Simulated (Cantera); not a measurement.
Charge: 1 mol SiC, 0.069 mol N2O, a varied amount of N2, held at 510 Pa.

Method: chemical equilibrium by Gibbs-energy minimisation in Cantera with the NASA 1993 tables (ideal gas, pure condensed phases). Candidate condensed phases: C, Si, SiC, SiO2, Si2N2O, Si3N4; 34 gas species. The numbers say what is thermodynamically allowed, not how fast it happens.

**Question.** What condenses at these points (T in °C, n(N2) in mol): (1802, 27); (1902, 17); (1752, 10); (1702, 10); (1927, 43)?

**Answer.** 
```
T (°C)  n(N2) in mol  condensed phases  Si condensed (%)
------  ------------  ----------------  ----------------
1802              27               SiC              92.7
1902              17           C + SiC              88.1
1752              10               SiC              94.5
1702              10               SiC              95.2
1927              43           C + SiC              58.3
```
